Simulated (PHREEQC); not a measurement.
Predominance of Mn at 25 °C: total Mn 7e-06 mol/kgw, in an inert sodium salt; pH is set by adding NaOH or an inert acid, and the ionic strength runs from 0.010 to 0.41 mol/kgw over the map. No CO2 enters from the air. The second axis is log10 of total C(4) in mol/kgw; Mn is present as Mn(2), closed to oxygen. Solids allowed: Rhodochrosite, Pyrochroite. Others were left out.  Each point names the form that holds most of the Mn.

The numbers come from PHREEQC with the ion-association model, wateq4f.dat.

```
log total C(4) | pH from 2 to 12 in steps of 0.62
    -1 | a a a a a a a d b b b b b b b b b
 -1.33 | a a a a a a a a b b b b b b b b b
 -1.67 | a a a a a a a a a b b b b b b b c
    -2 | a a a a a a a a a b b b b b b b c
 -2.33 | a a a a a a a a a b b b b b b b c
 -2.67 | a a a a a a a a a a b b b b b b c
    -3 | a a a a a a a a a a b b b b b b c
 -3.33 | a a a a a a a a a a a b b b b c c
 -3.67 | a a a a a a a a a a a b b b b c c
    -4 | a a a a a a a a a a a a b b b c c
 -4.33 | a a a a a a a a a a a a b b b c c
 -4.67 | a a a a a a a a a a a a a b c c c
    -5 | a a a a a a a a a a a a a a c c c
```

Key: a = Mn+2, b = Rhodochrosite (solid), c = Pyrochroite (solid), d = MnHCO3+.

Phases and species missing from the database can't appear, and slow reactions may keep a real system off this map.
